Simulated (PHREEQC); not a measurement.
PHREEQC input (ion-association model, wateq4f.dat):

```
SOLUTION_SPECIES
  PO4-3 + 3H+ = H3PO4  # constants of phreeqc.dat
    -log_k 21.721
    -delta_h -10.1 kJ
SOLUTION 1
  temp 25
  units mol/kgw
  pH 7 charge
  As(5) 0.0037
  P 0.004
SOLUTION 2
  temp 25
  units mol/kgw
  pH 7 charge
  Cl 0.13
END
SELECTED_OUTPUT 1
  -reset false
  -pH true
  -pe true
  -ionic_strength true
  -water true
  -totals As Cl P As(3) As(5)
  -molalities H+ H3AsO4 Cl- PO4-3 HPO4-2 H2PO4- O2 OH- H2AsO3- HAsO3-2
    AsO3-3 H4AsO3+ H2AsO4- HAsO4-2 AsO4-3 H3AsO3 H3PO4
PRINT
  -reset false
MIX 1
  1 1
  2 0
EQUILIBRIUM_PHASES 1
  O2(g) -0.68 10
END
# ... the last block is repeated for the other 20 points of share of solution B
```

Selected output (columns that matter, 10 of 21 rows; share of solution B added in front):

```
share of solution B	pH	mu	As	Cl	P	m_H+	m_H3AsO4	m_Cl-	m_H2PO4-	m_OH-	m_H2AsO4-	m_H3PO4
0	2.3678	0.0045817	0.0037	0	0.004	0.0045816	0.0016383	0	0.0025197	2.5128e-12	0.0020617	0.0014802
0.1	1.8624	0.015267	0.00333	0.013	0.0036	0.015267	0.0023539	0.013	0.0012912	8.2753e-13	0.00097605	0.0023088
0.2	1.6193	0.027379	0.00296	0.026	0.0032	0.027379	0.0023764	0.026	0.00079498	4.8999e-13	0.00058362	0.002405
0.35	1.4018	0.04627	0.002405	0.0455	0.0026	0.04627	0.0020827	0.0455	0.00044746	3.0865e-13	0.00032228	0.0021525
0.45	1.301	0.059043	0.002035	0.0585	0.0022	0.059043	0.0018086	0.0585	0.00031653	2.4968e-13	0.0002264	0.0018835
0.55	1.2197	0.071883	0.001665	0.0715	0.0018	0.071883	0.001506	0.0715	0.00022347	2.1065e-13	0.00015903	0.0015765
0.65	1.1516	0.084762	0.001295	0.0845	0.0014	0.084762	0.0011863	0.0845	0.00015337	1.8283e-13	0.00010872	0.0012466
0.8	1.0667	0.10413	0.00074	0.104	0.0008	0.10413	0.0006872	0.104	7.4846e-05	1.5333e-13	5.2802e-05	0.00072515
0.9	1.0184	0.11706	0.00037	0.117	0.0004	0.11706	0.00034595	0.117	3.419e-05	1.3878e-13	2.4053e-05	0.00036581
1	0.97507	0.13	0	0.13	0	0.13	0	0.13	0	1.2694e-13	0	0
```

Species that the database lacks are ignored. H3PO4, which wateq4f.dat lacks, is added to it with the constant of phreeqc.dat.
